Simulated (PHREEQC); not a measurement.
0.3 mol of Pyrite (FeS2) reacts with 1 kg of water holding 0.37 mmol/kgw NaCl at 25 °C by the database's rate law, with log area 0.7 (m² per mol), exponents 0.67, 0.5 (O2) and -0.11 (H+). Oxygen is held at 0.21 atm. The system is closed to CO2. Nothing may precipitate in this run.

The numbers come from PHREEQC with the ion-association model, phreeqc.dat.

```
time (s)    pH  dissolved Fe (mol/kgw)  dissolved S (mol/kgw)
--------  ----  ----------------------  ---------------------
400       6.01                 3.20e-7                6.40e-7
634       5.83                 4.84e-7                9.69e-7
1000         …                 7.31e-7                1.46e-6
1590         …                 1.11e-6                2.22e-6
2520      5.30                 1.69e-6                3.37e-6
4000         …                 2.56e-6                5.12e-6
6340      4.95                 3.88e-6                7.77e-6
10000     4.77                 5.86e-6                1.17e-5
15900        …                 8.92e-6                1.78e-5
25200        …                 1.35e-5                2.70e-5
40000        …                 2.05e-5                4.11e-5
63400     4.08                 3.12e-5                6.23e-5
100000       …                 4.71e-5                9.42e-5
159000    3.75                 7.17e-5               0.000143
252000       …                0.000109               0.000218
400000    3.45                0.000166               0.000332
```

### Question
Fill in the missing entries.

### Answer

- 1000, pH: 5.66
- 1590, pH: 5.48
- 4000, pH: 5.13
- 15900, pH: 4.59
- 25200, pH: 4.42
- 40000, pH: 4.25
- 100000, pH: 3.91
- 252000, pH: 3.59

Along this series the solution becomes supersaturated in solids that the run did not let form, among them Fe(OH)3(a). Complexes and solids missing from the database can't appear.
